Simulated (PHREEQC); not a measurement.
## Metal-bearing waste water (model solution)

A solution holds 0.0019 mol FeCl3 per kg of water, at 25 °C. Closed to the air; pH follows from the charge balance.

Computed with PHREEQC (ion-association model, phreeqc.dat).

Problem. Give the saturation index SI = log(IAP/K) of Fe(OH)3(a) (Fe(OH)3), Goethite (FeOOH), Hematite (Fe2O3), before anything precipitates. Which could form?

Solution. Fe(OH)3(a) -0.18; Goethite +5.71; Hematite +13.43. Supersaturated: Goethite, Hematite. (pH 2.82.)
